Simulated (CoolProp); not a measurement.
A single-stage vapour-compression cycle with the fluid: evaporating at 283.15 K (dew point), condensing at 304.15 K (bubble point), superheat 8 K, subcooling 0 K, compressor efficiency 0.85, no pressure losses. The same conditions are run with several fluids, on thermodynamics alone (safety and materials aside).

Model: reference Helmholtz-energy equation of state of each fluid (chlorine: Thol 2021; R152A: Outcalt 1996; isohexane: Lemmon 2006; diethyl ether: Thol 2014; n-pentane: Thol 2019; R407C: Lemmon 2003), in CoolProp. Blends and air are pseudo-pure fits.

```
fluid          cooling COP  pressure ratio  discharge temperature (K)  refrigerating effect (kJ/kg)  volumetric capacity (kJ/m³)
-------------  -----------  --------------  -------------------------  ----------------------------  ---------------------------
chlorine              10.3            1.80                      343.8                           243                         3870
R152A                 10.4            1.90                      321.6                           268                         3000
isohexane             10.7            2.46                      310.0                           323                          170
diethyl ether         10.7            2.30                        [?]                           [?]                          417
n-pentane             10.7            2.25                      311.5                           342                          394
R407C                 7.72            2.16                        [?]                           176                         4610
```

Fill in the missing entries.


- diethyl ether, discharge temperature (K): 312.2
- diethyl ether, refrigerating effect (kJ/kg): 343
- R407C, discharge temperature (K): 327.6
